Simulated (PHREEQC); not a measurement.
Synthetic water in mmol/kgw, 25 °C, pH 2.16, pe 8.3: Na 178; K 2.32; Ca 8.8; Mg 3.18; Cl 43.6; S(6) 89.2; Zn 0.394; F 0.129; Ni 5.02; Ba 0.04; Pb 0.384.

Cl is adjusted to close the charge balance.
Valence states are taken as typed.

Equilibrium calculation in PHREEQC: ion-association model, wateq4f.dat.

Task: Give the saturation index SI = log(IAP/K) of Epsomite (MgSO4:7H2O), Barite (BaSO4), Goslarite (ZnSO4:7H2O), Anglesite (PbSO4), Cotunnite (PbCl2), Fluorite (CaF2), before anything precipitates. Which could form?

Result: Epsomite -3.01; Barite +2.71; Goslarite -4.20; Anglesite +1.34; Cotunnite -2.60; Fluorite -2.14. Supersaturated: Barite, Anglesite. (pH 2.16.)

A positive SI says that a solid can form, not how fast.
